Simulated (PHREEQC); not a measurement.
Predominance of Fe at 40 °C: total Fe 3e-05 mol/kgw, in an inert sodium salt; pH is set by adding NaOH or an inert acid, and the ionic strength runs from 0.0011 to 0.32 mol/kgw over the map. No CO2 enters from the air. The second axis is log10 of total P in mol/kgw; Fe is present as Fe(3), under 0.21 atm of O2. Solids allowed: Goethite, Strengite. Others were left out.  Each point names the form that holds most of the Fe.

All values are PHREEQC results (ion-association model, wateq4f.dat), not measurements.

```
log total P | pH from 1 to 9 in steps of 0.5
  -1.2 | 3  3  2  2  2  2  2  1  1  1  1  1  1  1  1  1  1
 -1.53 | 3  3  2  2  2  2  1  1  1  1  1  1  1  1  1  1  1
 -1.87 | 3  3  2  2  2  2  1  1  1  1  1  1  1  1  1  1  1
  -2.2 | 3  3  2  2  2  1  1  1  1  1  1  1  1  1  1  1  1
 -2.53 | 3  3  2  2  1  1  1  1  1  1  1  1  1  1  1  1  1
 -2.87 | 3  3  2  1  1  1  1  1  1  1  1  1  1  1  1  1  1
  -3.2 | 3  3  1  1  1  1  1  1  1  1  1  1  1  1  1  1  1
 -3.53 | 3  3  1  1  1  1  1  1  1  1  1  1  1  1  1  1  1
 -3.87 | 4  1  1  1  1  1  1  1  1  1  1  1  1  1  1  1  1
  -4.2 | 4  1  1  1  1  1  1  1  1  1  1  1  1  1  1  1  1
 -4.53 | 4  1  1  1  1  1  1  1  1  1  1  1  1  1  1  1  1
 -4.87 | 4  1  1  1  1  1  1  1  1  1  1  1  1  1  1  1  1
  -5.2 | 4  1  1  1  1  1  1  1  1  1  1  1  1  1  1  1  1
```

Key: 1 = Goethite (solid), 2 = Strengite (solid), 3 = FeH2PO4+2, 4 = Fe+3.

Phases and species missing from the database can't appear, and slow reactions may keep a real system off this map. H3PO4, which wateq4f.dat lacks, is added to it with the constant of phreeqc.dat. At this temperature some constants are extrapolated from 25 °C, and those without enthalpy data are left unchanged.
